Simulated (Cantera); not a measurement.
A Cantera script and what it prints.

```python
import numpy as np
import cantera as ct

gas_names = """
    O2 CL2
""".split()
cond_names = """
    Mg(cr) MgCL2(s) MgO(s)
""".split()


def load(file, names, dense=False):
    # The tables refer to 1 bar. Condensed volumes are neglected.
    table = {s.name: s for s in ct.Species.list_from_file(file)}
    out = []
    for n in names:
        d = dict(table[n].input_data)
        d["thermo"] = dict(d["thermo"], **{"reference-pressure": 1e5})
        if dense:
            d["equation-of-state"] = {"model": "constant-volume", "density": "1e6 g/cm^3"}
        out.append(ct.Species.from_dict(d))
    return out


species = {s.name: s for s in load("nasa_gas.yaml", gas_names) + load("nasa_condensed.yaml", cond_names)}
T = 850
g = {n: (s.thermo.h(T) - T * s.thermo.s(T)) / (ct.gas_constant * T * np.log(10)) for n, s in species.items()}
valid = cond_names  # the entries whose range holds T


def stable(la, lb):
    # potentials (over RT ln 10) of the two non-metals from log10 p(O2) and log10 p(CL2) in bar
    mu = {}
    mu["O"] = (g["O2"] + la) / 2
    mu["Cl"] = (g["CL2"] + lb) / 2
    cost = {}
    for n in valid:
        c = species[n].composition
        cost[n] = (g[n] - sum(c.get(e, 0) * m for e, m in mu.items())) / c["Mg"]
    return min(cost, key=cost.get)


results = []
for lb in [0, -2.9, -5.8, -8.7, -11.6, -14.5, -17.4, -20.3, -23.2, -26.1, -29]:
    row = [stable(la, lb) for la in [-31, -29.2, -27.4, -25.7, -23.9, -22.1, -20.3, -18.6, -16.8, -15, -13.2, -11.4, -9.7, -7.9, -6.1, -4.3, -2.6, -0.8, 1]]
    results.append(row)
    print(f"{lb:6.1f}  " + " ".join(f"{valid.index(n):x}" for n in row))
print("key: " + ", ".join(f"{i:x} {n}" for i, n in enumerate(valid)))
```

Output:

```
   0.0  1 1 1 1 1 1 1 1 1 1 1 1 1 1 1 1 1 1 2
  -2.9  1 1 1 1 1 1 1 1 1 1 1 1 1 1 2 2 2 2 2
  -5.8  1 1 1 1 1 1 1 1 1 1 1 2 2 2 2 2 2 2 2
  -8.7  1 1 1 1 1 1 1 1 2 2 2 2 2 2 2 2 2 2 2
 -11.6  1 1 1 1 1 2 2 2 2 2 2 2 2 2 2 2 2 2 2
 -14.5  1 2 2 2 2 2 2 2 2 2 2 2 2 2 2 2 2 2 2
 -17.4  2 2 2 2 2 2 2 2 2 2 2 2 2 2 2 2 2 2 2
 -20.3  2 2 2 2 2 2 2 2 2 2 2 2 2 2 2 2 2 2 2
 -23.2  2 2 2 2 2 2 2 2 2 2 2 2 2 2 2 2 2 2 2
 -26.1  2 2 2 2 2 2 2 2 2 2 2 2 2 2 2 2 2 2 2
 -29.0  2 2 2 2 2 2 2 2 2 2 2 2 2 2 2 2 2 2 2
key: 0 Mg(cr), 1 MgCL2(s), 2 MgO(s)
```

Source: NASA polynomial tables (part measured, part estimated), evaluated in Cantera. Not in the tables: oxide halides.
